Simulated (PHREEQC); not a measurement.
PHREEQC input (ion-association model, phreeqc.dat):

```
SOLUTION 1
  temp 25
  units mol/kgw
  pH 7 charge
  S(6) 0.26
  Mn(2) 0.26
END
```

Output (species under 1e-12 mol/kgw left out):

```
Initial solution 1.

-----------------------------Solution composition------------------------------

	Elements           Molality       Moles

	Mn(2)             2.600e-01   2.600e-01
	S(6)              2.600e-01   2.600e-01

----------------------------Description of solution----------------------------

                                       pH  =   6.297      Charge balance
                                       pe  =   4.000
    Specific Conductance (µS/cm,  25°C)  = 17016
                        Density (g/cm³)  =   1.03308
                               Volume (L)  =   1.00599
                        Activity of water  =   0.993
                 Ionic strength (mol/kgw)  =   5.145e-01
                       Mass of water (kg)  =   1.000e+00
                 Total alkalinity (eq/kg)  =  -2.092e-16
                       Temperature (°C)  =  25.00
                  Electrical balance (eq)  =   1.259e-13
 Percent error, 100*(Cat-|An|)/(Cat+|An|)  =   0.00
                               Iterations  =  10
                                  Total H  = 1.110124e+02
                                  Total O  = 5.654622e+01

----------------------------Distribution of species----------------------------

                                               Log       Log       Log    mole V
   Species          Molality    Activity  Molality  Activity     Gamma  cm³/mol

   H+              6.606e-07   5.043e-07    -6.180    -6.297    -0.117      0.00
   OH-             3.163e-08   1.994e-08    -7.500    -7.700    -0.200     -2.90
   H2O             5.551e+01   9.934e-01     1.744    -0.003     0.000     18.07
Mn(2)         2.600e-01
   MnSO4           1.314e-01   1.479e-01    -0.881    -0.830     0.051     22.54
   Mn+2            1.286e-01   3.185e-02    -0.891    -1.497    -0.606    -16.63
   MnOH+           2.374e-06   1.612e-06    -5.625    -5.793    -0.168     (0)
S(6)          2.600e-01
   MnSO4           1.314e-01   1.479e-01    -0.881    -0.830     0.051     22.54
   SO4-2           1.286e-01   2.612e-02    -0.891    -1.583    -0.692     17.10
   HSO4-           1.745e-06   1.281e-06    -5.758    -5.893    -0.134     40.88

------------------------------Saturation indices-------------------------------

  Phase               SI** log IAP   log K(298 K,   1 atm)

  H2(g)           -20.64    -23.74   -3.10  H2
  H2O(g)           -1.51     -0.00    1.50  H2O
  Hausmannite      -7.15     53.88   61.03  Mn3O4
  Manganite        -3.95     21.39   25.34  MnOOH
  O2(g)           -42.00    -44.90   -2.89  O2
  Pyrochroite      -4.11     11.09   15.20  Mn(OH)2
  Pyrolusite       -9.70     31.68   41.38  MnO2:H2O

**For a gas, SI = log10(fugacity). Fugacity = pressure * phi / 1 atm.
  For ideal gases, phi = 1.
```

Precipitation was switched off in this run. Rows of some solids may be left out of the saturation table. The pe isn't typed and stays at its default of 4, so the indices of metals, sulfur and redox gases mean little.
